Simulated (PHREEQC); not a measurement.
Consider water at 25 °C with 0.067 mol NaOH, 0.0039 mol K2SiO3 and 0.026 mol K3PO4 per kg of water. Closed to the air; pH follows from the charge balance.

Equilibrium calculation in PHREEQC: ion-association model, wateq4f.dat.

Q: Give the saturation index SI = log(IAP/K) of SiO2(a) (SiO2), Chalcedony (SiO2), Quartz (SiO2), before anything precipitates. Which could form?

A: SiO2(a) -2.97; Chalcedony -2.13; Quartz -1.70. All of them are undersaturated. (pH 12.70.)

H3PO4, which wateq4f.dat lacks, is added to it with the constant of phreeqc.dat.

A positive SI says that a solid can form, not how fast.
